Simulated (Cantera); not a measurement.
Input (Python, Cantera) and output of one run.

```python
import numpy as np
import cantera as ct

gas_names = """
    C CF CF2 CF3 CF4 C2 C2F2 C2F4 C3 C4 C5 F F2
""".split()
cond_names = """
    C(gr)
""".split()


# ... load() reads the species with a 1 bar reference pressure and builds the phases ...
atoms = {
    'c-C4F8': {'C': 4, 'F': 8},
    'F2': {'F': 2},
}
top_T = {'C(gr)': 4500}  # K; cautious upper limits of use, not melting points


# ... equilibrate(T, P, feed) seeds the gas with the atoms and calls Mixture.equilibrate('TP', solver="vcs", rtol=1e-11, max_steps=5000) ...
results = []
feed = {'c-C4F8': 1, 'F2': 0.085}  # mol
T = 2775  # K
P = 21  # Pa
mix = equilibrate(T, P, feed)
results.append((T, P, feed, dict(zip(mix.species_names, mix.species_moles))))
print(gas.report(threshold=1e-06))
for i in range(1, mix.n_phases):
    print(f"{mix.phase(i).name:16s} {mix.phase_moles(i):12.5e} mol")
```

It prints:

```
       temperature   2775 K
          pressure   21 Pa
           density   1.9534e-05 kg/m^3
  mean mol. weight   21.462 kg/kmol
   phase of matter   gas

                          1 kg             1 kmol
                     ---------------   ---------------
          enthalpy        1.1908e+07        2.5556e+08  J
   internal energy        1.0833e+07        2.3249e+08  J
           entropy             14173        3.0418e+05  J/K
    Gibbs function       -2.7423e+07       -5.8855e+08  J
 heat capacity c_p            1212.6             26024  J/K
 heat capacity c_v            825.14             17709  J/K

                      mass frac. Y      mole frac. X     chem. pot. / RT
                     ---------------   ---------------   ---------------
                 C          0.013117          0.023438           -3.5256
                CF          0.079404          0.054956            -31.37
               CF2           0.00619         0.0026566           -59.214
                C2          0.011615          0.010377           -7.0512
                C3            0.1765           0.10513           -10.577
                C4        0.00039192        0.00017507           -14.102
                C5         0.0024966         0.0008922           -17.628
                 F           0.71028           0.80238           -27.844
     [   +5 minor]        2.9001e-06        9.9247e-07

C(gr)             0.00000e+00 mol
```

Cantera equilibrium calculation (NASA polynomials, part measured and part estimated; ideal gas, pure solids and liquids). The feed counts by its element totals alone.
